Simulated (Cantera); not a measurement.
An isothermal, constant-pressure homogeneous reactor starts with C₂H₄ : O₂ : N₂ = 0.0093 : 0.0041 : 1 (molar parts), equivalence ratio 6.8, at 1523 K and 5.00 bar.

Computed with Cantera and GRI-Mech 3.0 (53 species, 325 reactions). GRI-Mech 3.0 was tuned for natural gas; its chemistry of ethylene as a main component is partial and can be far from experiment. GRI-Mech 3.0 stops at C3 and has no aromatics, soot or wall deposition, so with more carbon than oxygen in the feed, carbon stays in small species such as C2H2 where larger ones or solid carbon would form.

x: mole fraction; the columns are a selection and need not sum to one.

```
t (s)       x C₂H₄      x O₂     x CH₃   x C₂H₂     x NO₂    x CH₂O      x OH
--------  --------  --------  --------  -------  --------  --------  --------
2.00e-6    0.00918   0.00405  3.78e-10  5.33e-7    <1e-12  2.35e-10  1.29e-10
1.20e-5    0.00917   0.00405   3.20e-8  3.33e-6    <1e-12   1.59e-8         …
7.19e-5    0.00654   0.00309  0.000120  0.00154  1.50e-10   7.54e-5         …
0.000431   0.00176  0.000966   3.72e-5  0.00478  2.20e-10   1.14e-5         …
0.00258   0.000293  0.000304   1.30e-5  0.00587  7.47e-11   1.59e-6         …
0.0155     6.44e-5   6.23e-5   4.48e-6  0.00595  1.55e-11   2.35e-7         …
0.0928     5.40e-5   2.36e-6   2.34e-6  0.00592    <1e-12   1.75e-8         …
0.557      5.59e-5    <1e-12   2.00e-6  0.00592    <1e-12   8.68e-9         …
3.34       6.05e-5    <1e-12   1.41e-6  0.00580    <1e-12   4.87e-9         …
20.0       6.57e-5    <1e-12   9.00e-7  0.00522    <1e-12   1.00e-9         …
```

Question: What belongs in the gaps?

Answer: 
- 1.20e-5, x OH: 3.62e-9
- 7.19e-5, x OH: 1.09e-5
- 0.000431, x OH: 7.01e-7
- 0.00258, x OH: 9.38e-8
- 0.0155, x OH: 1.96e-8
- 0.0928, x OH: 8.84e-9
- 0.557, x OH: 7.85e-9
- 3.34, x OH: 6.06e-9
- 20.0, x OH: 2.15e-9
